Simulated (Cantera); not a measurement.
A closed system holds: 1 mol SiC, 0.037 mol H₂O, 4.3 mol H₂, a varied amount of N₂O, held at 1.00 bar.

Equilibrium computed with Cantera from the NASA thermochemical tables; the gas is ideal and each condensed phase is pure. Candidate condensed phases: C, C₆H₆, C₇H₈, C₈H₁₈, H₂O, Si, SiC, SiO₂, Si₂N₂O, Si₃N₄; 151 gas species. Mutual solubility and eutectic melting of coexisting phases are not modelled. The tables hold silica as quartz up to 1696 K and as liquid above; real silica turns to tridymite and cristobalite and melts near 1996 K. Gases not in the tables: Si(OH)₄. Equilibrium is a limit: real reactors are often held back by kinetics, nucleation or transport.

Stable condensed phases, one row left out:

```
T in K \ n(N₂O) in mol
         0.16 0.24 0.37 0.56 0.86  1.3    2    3
   2175     A    A    A    A    A    A    B    B
   2150     A    A    A    A    A    A    B    B
   2125     A    A    A    A    A    A    B    B
   2100     A    A    A    A    A    C    B    B
   2075     A    A    A    A    C    C    B    B
   2050     A    A    A    C    C    C    B    B
   2025     A    A    C    C    C    C    D    B
   1975     A    C    C    C    C    C    D    B
   1950     C    C    C    C    C    C    D    B
   1925     C    C    C    C    C    C    D    B
```

A: SiC; B: SiO₂; C: SiC + Si₂N₂O; D: SiO₂ + Si₂N₂O.

Give the row for 2000 K.

0.16: SiC; 0.24: SiC; 0.37: SiC + Si₂N₂O; 0.56: SiC + Si₂N₂O; 0.86: SiC + Si₂N₂O; 1.3: SiC + Si₂N₂O; 2: SiO₂ + Si₂N₂O; 3: SiO₂.
